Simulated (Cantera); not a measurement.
# Equilibrium for carbon deposition, reforming and gasification: C2H6 + O2 + N2

A closed system holds: 1 mol C2H6, 0.2 mol O2, a varied amount of N2, held at 1250 K and 16500 Torr.

Equilibrium computed with Cantera from the NASA thermochemical tables; the gas is ideal and each condensed phase is pure. Candidate condensed phases: C, C6H6, C7H8, C8H18, H2O; 136 gas species. The numbers say what is thermodynamically allowed, not how fast it happens.

From 2.7 mol N2 to 26 mol N2 the condensed part is C(graphite). The main C-bearing gas is CO throughout. The share of C in condensed phases is highest at 26 mol N2 (77.3 %) and lowest at 2.7 mol N2 (70.1 %).

```
n(N2) (mol)  log p N2  log p H2  log p CO  log p CH4  n C(graphite)
-----------  --------  --------  --------  ---------  -------------
2.7              1.01      0.97      0.12      -0.02           1.40
5.3              1.14      0.83     -0.03      -0.31           1.45
7.9              1.19      0.72     -0.14      -0.52           1.48
11               1.23      0.62     -0.24      -0.71           1.50
13               1.25      0.57     -0.29      -0.82           1.51
16               1.26      0.50     -0.36      -0.96           1.52
18               1.27      0.46     -0.41      -1.04           1.53
21               1.28      0.41     -0.46      -1.14           1.54
24               1.29      0.36     -0.51      -1.24           1.54
26               1.29      0.33     -0.54      -1.30           1.55
```
log p: log10 of the partial pressure in bar; n: condensed amount in mol.
